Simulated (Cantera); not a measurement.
## Adiabatic ignition

An adiabatic, constant-pressure homogeneous reactor starts with 5.73 % C₂H₄, 19.8 % O₂, 74.5 % N₂, at 1725 K and 2330 Torr.

Detailed kinetics in Cantera: GRI-Mech 3.0 (53 species, 325 reactions). GRI-Mech 3.0 was tuned for natural gas; its chemistry of ethylene as a main component is partial and can be far from experiment.

| t (s) | T (K) | x C₂H₄ | x O₂ | x C₂H₆ | x O | x C₂H | x HCN | x N₂O |
|---|---|---|---|---|---|---|---|---|
| 2.00e-6 | 1725 | 0.0572 | 0.198 | 2.22e-9 | 3.76e-6 | 2.23e-10 | <1e-12 | 1.01e-10 |
| 7.76e-6 | 2563 | <1e-12 | 0.0549 | <1e-12 | 0.0214 | 1.71e-12 | 7.14e-8 | 5.44e-7 |
| 3.01e-5 | 2840 | <1e-12 | 0.0451 | <1e-12 | 0.0148 | <1e-12 | 4.14e-10 | 9.47e-7 |
| 0.000117 | 2944 | <1e-12 | 0.0410 | <1e-12 | 0.0109 | <1e-12 | 1.34e-9 | 1.42e-6 |
| 0.000453 | 2935 | <1e-12 | 0.0373 | <1e-12 | 0.00995 | <1e-12 | 2.33e-9 | 1.56e-6 |
| 0.00176 | 2932 | <1e-12 | 0.0362 | <1e-12 | 0.00969 | <1e-12 | 2.61e-9 | 1.62e-6 |
| 0.00682 | 2932 | <1e-12 | 0.0362 | <1e-12 | 0.00969 | <1e-12 | 2.61e-9 | 1.62e-6 |
| 0.0265 | 2932 | <1e-12 | 0.0362 | <1e-12 | 0.00969 | <1e-12 | 2.61e-9 | 1.62e-6 |
| 0.103 | 2932 | <1e-12 | 0.0362 | <1e-12 | 0.00969 | <1e-12 | 2.61e-9 | 1.62e-6 |
| 0.399 | 2932 | <1e-12 | 0.0362 | <1e-12 | 0.00969 | <1e-12 | 2.61e-9 | 1.62e-6 |
| 1.55 | 2932 | <1e-12 | 0.0362 | <1e-12 | 0.00969 | <1e-12 | 2.61e-9 | 1.62e-6 |
| 6.00 | 2932 | <1e-12 | 0.0362 | <1e-12 | 0.00969 | <1e-12 | 2.61e-9 | 1.62e-6 |
x: mole fraction; the columns are a selection and need not sum to one.

The time of steepest temperature rise is 5.74 µs and the temperature at 6.00 s is 2932 K. The equilibrium temperature comes out as 2932 K and the x(C₂H₄) at 6.00 s is <1e-12 (gas-phase equilibrium <1e-12). The x(O₂) at 6.00 s is 0.0362 (gas-phase equilibrium 0.0362). The x(C₂H₆) at 6.00 s is <1e-12 (gas-phase equilibrium <1e-12).
